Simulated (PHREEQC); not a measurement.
Part of a PHREEQC output (ion-association model, phreeqc.dat) (species under 1e-09 mol/kgw left out):

```
Initial solution 1.

-----------------------------Solution composition------------------------------

	Elements           Molality       Moles

	Mn(2)             1.200e-04   1.200e-04
	S(6)              4.420e-03   4.420e-03
	Zn                4.300e-03   4.300e-03

----------------------------Description of solution----------------------------

                                       pH  =   5.932      Charge balance
                                       pe  =   4.000
    Specific Conductance (µS/cm,  20°C)  = 682
                        Density (g/cm³)  =   0.99893
                               Volume (L)  =   1.00179
                        Activity of water  =   1.000
                 Ionic strength (mol/kgw)  =   1.351e-02
                       Mass of water (kg)  =   1.000e+00
                 Total alkalinity (eq/kg)  =   5.185e-15
                       Temperature (°C)  =  20.00
                  Electrical balance (eq)  =   9.066e-14
 Percent error, 100*(Cat-|An|)/(Cat+|An|)  =   0.00
                               Iterations  =   5
                                  Total H  = 1.110124e+02
                                  Total O  = 5.552390e+01

----------------------------Distribution of species----------------------------

                                               Log       Log       Log    mole V
   Species          Molality    Activity  Molality  Activity     Gamma  cm³/mol

   H+              1.293e-06   1.169e-06    -5.888    -5.932    -0.044      0.00
   OH-             6.599e-09   5.856e-09    -8.181    -8.232    -0.052     -4.24
   H2O             5.551e+01   9.999e-01     1.744    -0.000     0.000     18.05
Mn(2)         1.200e-04
   Mn+2            9.838e-05   6.331e-05    -4.007    -4.198    -0.191    -19.77
   MnSO4           2.162e-05   2.169e-05    -4.665    -4.664     0.001     24.92
   MnOH+           1.030e-09   9.197e-10    -8.987    -9.036    -0.049     (0)
S(6)          4.420e-03
   SO4-2           3.349e-03   2.123e-03    -2.475    -2.673    -0.198     14.10
   ZnSO4           9.922e-04   9.953e-04    -3.003    -3.002     0.001     22.58
   Zn(SO4)2-2      2.846e-05   1.786e-05    -4.546    -4.748    -0.202    -17.24
   MnSO4           2.162e-05   2.169e-05    -4.665    -4.664     0.001     24.92
   HSO4-           2.436e-07   2.168e-07    -6.613    -6.664    -0.051     39.98
Zn            4.300e-03
   Zn+2            3.278e-03   2.080e-03    -2.484    -2.682    -0.198    -24.77
   ZnSO4           9.922e-04   9.953e-04    -3.003    -3.002     0.001     22.58
   Zn(SO4)2-2      2.846e-05   1.786e-05    -4.546    -4.748    -0.202    -17.24
   ZnOH+           1.491e-06   1.327e-06    -5.827    -5.877    -0.051     (0)
   Zn(OH)2         1.910e-08   1.916e-08    -7.719    -7.718     0.001     (0)

------------------------------Saturation indices-------------------------------

  Phase               SI** log IAP   log K(293 K,   1 atm)

  H2(g)           -19.90    -22.99   -3.09  H2
  H2O(g)           -1.63     -0.00    1.63  H2O
  Hausmannite     -19.43     42.86   62.29  Mn3O4
  Manganite        -7.74     17.60   25.34  MnOOH
  O2(g)           -45.18    -48.04   -2.85  O2
  Pyrochroite      -7.53      7.67   15.20  Mn(OH)2
  Pyrolusite      -14.66     27.53   42.19  MnO2:H2O
  Zn(OH)2(e)       -2.32      9.18   11.50  Zn(OH)2

**For a gas, SI = log10(fugacity). Fugacity = pressure * phi / 1 atm.
  For ideal gases, phi = 1.
```

Q: What share of the Mn does its main species hold, and what mean charge does dissolved Mn carry?

A: Mn+2 holds 82 % of the Mn; over all its species the charge per Mn is 1.64.

Precipitation was switched off in this run. Rows of some solids may be left out of the saturation table. The pe isn't typed and stays at its default of 4, so the indices of metals, sulfur and redox gases mean little.
